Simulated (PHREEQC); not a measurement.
Part of a PHREEQC output (ion-association model, phreeqc.dat) (species under 1e-09 mol/kgw left out):

```
Initial solution 1.

-----------------------------Solution composition------------------------------

	Elements           Molality       Moles

	B                 2.100e-04   2.100e-04
	Cl                1.580e-02   1.580e-02
	Cu(2)             7.900e-03   7.900e-03
	N(5)              3.500e-03   3.500e-03

----------------------------Description of solution----------------------------

                                       pH  =   2.512      Charge balance
                                       pe  =   4.000
    Specific Conductance (µS/cm,  20°C)  = 2741
                        Density (g/cm³)  =   0.99931
                               Volume (L)  =   1.00199
                        Activity of water  =   0.999
                 Ionic strength (mol/kgw)  =   2.691e-02
                       Mass of water (kg)  =   1.000e+00
                 Total alkalinity (eq/kg)  =  -3.500e-03
                       Temperature (°C)  =  20.00
                  Electrical balance (eq)  =   1.200e-13
 Percent error, 100*(Cat-|An|)/(Cat+|An|)  =   0.00
                               Iterations  =   9
                                  Total H  = 1.110166e+02
                                  Total O  = 5.551735e+01

----------------------------Distribution of species----------------------------

                                               Log       Log       Log    mole V
   Species          Molality    Activity  Molality  Activity     Gamma  cm³/mol

   H+              3.500e-03   3.077e-03    -2.456    -2.512    -0.056      0.00
   H2O             5.551e+01   9.995e-01     1.744    -0.000     0.000     18.05
B             2.100e-04
   H3BO3           2.100e-04   2.113e-04    -3.678    -3.675     0.003     38.83
Cl            1.580e-02
   Cl-             1.566e-02   1.336e-02    -1.805    -1.874    -0.069     18.03
   CuCl+           1.427e-04   1.220e-04    -3.845    -3.914    -0.068      2.15
   CuCl2           8.231e-07   8.282e-07    -6.085    -6.082     0.003     24.79
Cu(2)         7.900e-03
   Cu+2            7.756e-03   4.352e-03    -2.110    -2.361    -0.251    -26.22
   CuCl+           1.427e-04   1.220e-04    -3.845    -3.914    -0.068      2.15
   CuCl2           8.231e-07   8.282e-07    -6.085    -6.082     0.003     24.79
   CuOH+           1.654e-08   1.414e-08    -7.781    -7.850    -0.068     (0)
N(5)          3.500e-03
   NO3-            3.500e-03   2.969e-03    -2.456    -2.527    -0.071     29.10

------------------------------Saturation indices-------------------------------

  Phase               SI** log IAP   log K(293 K,   1 atm)

  H2(g)           -13.06    -16.15   -3.09  H2
  H2O(g)           -1.63     -0.00    1.63  H2O
  O2(g)           -58.86    -61.72   -2.85  O2

**For a gas, SI = log10(fugacity). Fugacity = pressure * phi / 1 atm.
  For ideal gases, phi = 1.
```

Problem. What share of the Cu does its main species hold, and what mean charge does dissolved Cu carry?

Solution. Cu+2 holds 98 % of the Cu; over all its species the charge per Cu is 1.98.

This is a speciation only: nothing precipitates in the calculation. Rows of some solids may be left out of the saturation table. The pe isn't typed and stays at its default of 4, so the indices of metals, sulfur and redox gases mean little.
